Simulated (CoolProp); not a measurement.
A single-stage vapour-compression cycle with the fluid: evaporating at 237.15 K (dew point), condensing at 289.15 K (bubble point), superheat 2 K, subcooling 8 K, compressor efficiency 0.65, no pressure losses. The same conditions are run with several fluids, on thermodynamics alone (safety and materials aside).

Values from CoolProp's reference Helmholtz-energy equation of state of each fluid (C3F8 (R218): Lemmon 2006; propane: Lemmon 2009; R1336mzz(E): Akasaka 2023; CHF3 (R23): Penoncello 2003; n-butane: Bücker 2006; R152A: Outcalt 1996).

**Question.** Rank C3F8 (R218), propane, R1336mzz(E), CHF3 (R23), n-butane, R152A by cooling COP, highest first.

**Answer.** n-butane (2.59), R152A (2.56), propane (2.51), R1336mzz(E) (2.48), C3F8 (R218) (2.16), CHF3 (R23) (2.05)

```json
[
 {"fluid": "C3F8 (R218)", "pressure ratio": "6.43", "discharge temperature (K)": "289.2", "refrigerating effect (kJ/kg)": "60.8", "volumetric capacity (kJ/m³)": "637"},
 {"fluid": "propane", "pressure ratio": "5.71", "discharge temperature (K)": "325.8", "refrigerating effect (kJ/kg)": "316", "volumetric capacity (kJ/m³)": "964"},
 {"fluid": "R1336mzz(E)", "pressure ratio": "12.4", "discharge temperature (K)": "305.9", "refrigerating effect (kJ/kg)": "123", "volumetric capacity (kJ/m³)": "115"},
 {"fluid": "CHF3 (R23)", "pressure ratio": "4.61", "discharge temperature (K)": "342.9", "refrigerating effect (kJ/kg)": "128", "volumetric capacity (kJ/m³)": "4350"},
 {"fluid": "n-butane", "pressure ratio": "8.76", "discharge temperature (K)": "318.7", "refrigerating effect (kJ/kg)": "319", "volumetric capacity (kJ/m³)": "196"},
 {"fluid": "R152A", "pressure ratio": "7.83", "discharge temperature (K)": "348.4", "refrigerating effect (kJ/kg)": "269", "volumetric capacity (kJ/m³)": "532"}
]
```

The compression ends wet for: C3F8 (R218).
